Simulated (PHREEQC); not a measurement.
PHREEQC input (ion-association model, phreeqc.dat):

```
SOLUTION 1
  temp 44
  units mmol/kgw
  pH 2.15
  pe 11.4
  Na 3.3
  K 0.438
  Ca 3.01
  Mg 1.69
  Cl 3.69
  S(6) 11.7
  Mn(2) 0.0822
  Zn 0.0158
END
```

Output (species under 1e-12 mol/kgw left out):

```
Initial solution 1.

-----------------------------Solution composition------------------------------

	Elements           Molality       Moles

	Ca                3.010e-03   3.010e-03
	Cl                3.690e-03   3.690e-03
	K                 4.380e-04   4.380e-04
	Mg                1.690e-03   1.690e-03
	Mn(2)             8.220e-05   8.220e-05
	Na                3.300e-03   3.300e-03
	S(6)              1.170e-02   1.170e-02
	Zn                1.580e-05   1.580e-05

----------------------------Description of solution----------------------------

                                       pH  =   2.150
                                       pe  =  11.400
    Specific Conductance (µS/cm,  44°C)  = 6185
                        Density (g/cm³)  =   0.99185
                               Volume (L)  =   1.00975
                        Activity of water  =   0.999
                 Ionic strength (mol/kgw)  =   2.860e-02
                       Mass of water (kg)  =   1.000e+00
                 Total alkalinity (eq/kg)  =  -1.222e-02
                       Temperature (°C)  =  44.00
                  Electrical balance (eq)  =  -1.540e-03
 Percent error, 100*(Cat-|An|)/(Cat+|An|)  =  -4.01
                               Iterations  =   5
                                  Total H  = 1.110246e+02
                                  Total O  = 5.555302e+01

----------------------------Distribution of species----------------------------

                                               Log       Log       Log    mole V
   Species          Molality    Activity  Molality  Activity     Gamma  cm³/mol

   H+              8.116e-03   7.079e-03    -2.091    -2.150    -0.059      0.00
   OH-             6.352e-12   5.348e-12   -11.197   -11.272    -0.075     -3.59
   H2O             5.551e+01   9.995e-01     1.744    -0.000     0.000     18.19
Ca            3.010e-03
   Ca+2            2.199e-03   1.169e-03    -2.658    -2.932    -0.274    -17.67
   CaSO4           7.542e-04   7.592e-04    -3.123    -3.120     0.003      8.06
   CaHSO4+         5.683e-05   4.817e-05    -4.245    -4.317    -0.072     (0)
Cl            3.690e-03
   Cl-             3.689e-03   3.113e-03    -2.433    -2.507    -0.074     18.43
   MnCl+           4.604e-07   3.921e-07    -6.337    -6.407    -0.070      0.18
   ZnCl+           1.223e-07   1.034e-07    -6.912    -6.985    -0.073      0.74
   MnCl2           5.294e-10   5.329e-10    -9.276    -9.273     0.003     67.58
   ZnCl2           3.599e-10   3.623e-10    -9.444    -9.441     0.003     72.84
   ZnCl3-          1.666e-12   1.409e-12   -11.778   -11.851    -0.073     18.18
K             4.380e-04
   K+              4.251e-04   3.583e-04    -3.371    -3.446    -0.074      9.61
   KSO4-           1.286e-05   1.098e-05    -4.891    -4.959    -0.069     34.49
Mg            1.690e-03
   Mg+2            1.033e-03   5.579e-04    -2.986    -3.253    -0.267    -22.08
   MgSO4           6.574e-04   6.617e-04    -3.182    -3.179     0.003      6.40
   MgOH+           1.668e-12   1.435e-12   -11.778   -11.843    -0.065     (0)
Mn(2)         8.220e-05
   Mn+2            5.722e-05   3.092e-05    -4.242    -4.510    -0.267    -19.08
   MnSO4           2.452e-05   2.469e-05    -4.610    -4.608     0.003     15.94
   MnCl+           4.604e-07   3.921e-07    -6.337    -6.407    -0.070      0.18
   MnCl2           5.294e-10   5.329e-10    -9.276    -9.273     0.003     67.58
Na            3.300e-03
   Na+             3.242e-03   2.757e-03    -2.489    -2.560    -0.070     -0.51
   NaSO4-          5.788e-05   4.943e-05    -4.237    -4.306    -0.069     14.05
S(6)          1.170e-02
   SO4-2           6.088e-03   3.194e-03    -2.216    -2.496    -0.280     16.55
   HSO4-           4.043e-03   3.426e-03    -2.393    -2.465    -0.072     41.28
   CaSO4           7.542e-04   7.592e-04    -3.123    -3.120     0.003      8.06
   MgSO4           6.574e-04   6.617e-04    -3.182    -3.179     0.003      6.40
   NaSO4-          5.788e-05   4.943e-05    -4.237    -4.306    -0.069     14.05
   CaHSO4+         5.683e-05   4.817e-05    -4.245    -4.317    -0.072     (0)
   MnSO4           2.452e-05   2.469e-05    -4.610    -4.608     0.003     15.94
   KSO4-           1.286e-05   1.098e-05    -4.891    -4.959    -0.069     34.49
   ZnSO4           4.791e-06   4.823e-06    -5.320    -5.317     0.003     19.33
   Zn(SO4)2-2      2.115e-07   1.091e-07    -6.675    -6.962    -0.287      0.13
Zn            1.580e-05
   Zn+2            1.067e-05   5.614e-06    -4.972    -5.251    -0.279    -26.08
   ZnSO4           4.791e-06   4.823e-06    -5.320    -5.317     0.003     19.33
   Zn(SO4)2-2      2.115e-07   1.091e-07    -6.675    -6.962    -0.287      0.13
   ZnCl+           1.223e-07   1.034e-07    -6.912    -6.985    -0.073      0.74
   ZnCl2           3.599e-10   3.623e-10    -9.444    -9.441     0.003     72.84
   ZnOH+           3.975e-12   3.369e-12   -11.401   -11.472    -0.072     (0)
   ZnCl3-          1.666e-12   1.409e-12   -11.778   -11.851    -0.073     18.18

------------------------------Saturation indices-------------------------------

  Phase               SI** log IAP   log K(317 K,   1 atm)

  Gypsum           -0.82     -5.43   -4.61  CaSO4:2H2O
  H2(g)           -27.20    -30.33   -3.13  H2
  H2O(g)           -1.05     -0.00    1.05  H2O
  Halite           -6.65     -5.07    1.58  NaCl
  Hausmannite     -30.14     26.47   56.61  Mn3O4
  Manganite       -12.00     13.34   25.34  MnOOH
  O2(g)           -22.96    -25.96   -3.00  O2
  Pyrochroite     -15.41     -0.21   15.20  Mn(OH)2
  Pyrolusite      -11.63     26.89   38.52  MnO2:H2O
  Sylvite          -6.94     -5.95    0.99  KCl
  Zn(OH)2(e)      -12.45     -0.95   11.50  Zn(OH)2

**For a gas, SI = log10(fugacity). Fugacity = pressure * phi / 1 atm.
  For ideal gases, phi = 1.
```

This is a speciation only: nothing precipitates in the calculation. Species that the database lacks are ignored. Constants without temperature data keep their 25 °C values here. Rows of some solids may be left out of the saturation table. Solids whose constants lack an enthalpy keep their 25 °C log K in the table.
